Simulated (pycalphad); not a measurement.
Si-V solution, phase liquid, at 2650 K; mixing quantities and activities refer to the pure elements in the same phase at that temperature, stable or not.

CALPHAD calculation (pycalphad, COST 507 light-alloy database (1999)), 1 atm. The data set is of 1999 and partly superseded.

```tsv
x(V)	ΔH mix (kJ/mol)	ΔG mix (kJ/mol)	excess S (J/mol/K)	a(Si)	a(V)
0.02	-2.49	-2.57	-0.78	0.982	0.00704
0.05	-6.24	-5.58	-1.90	0.962	0.0131
0.1	-12.46	-10.09	-3.60	0.938	0.0182
0.2	___	___	-6.40	___	___
0.3	___	___	-8.40	___	___
0.4	-41.45	-30.84	-9.60	0.547	0.0747
0.5	-45.22	-34.00	-10.00	0.325	0.140
0.6	-45.00	-34.39	-9.60	0.154	0.258
0.7	-40.42	-31.62	-8.40	0.0580	0.436
0.8	-31.34	-25.41	-6.40	0.0171	0.654
0.9	-17.79	-15.42	-3.60	0.00356	0.860
0.95	-9.40	-8.74	-1.90	0.00116	0.940
0.98	-3.88	-3.96	-0.78	0.000362	0.978
```

Q: Complete the blanks.

A: 
- 0.2, ΔH mix (kJ/mol): -24.24
- 0.2, ΔG mix (kJ/mol): -18.31
- 0.2, a(Si): 0.879
- 0.2, a(V): 0.0263
- 0.3, ΔH mix (kJ/mol): -34.21
- 0.3, ΔG mix (kJ/mol): -25.41
- 0.3, a(Si): 0.751
- 0.3, a(V): 0.0417
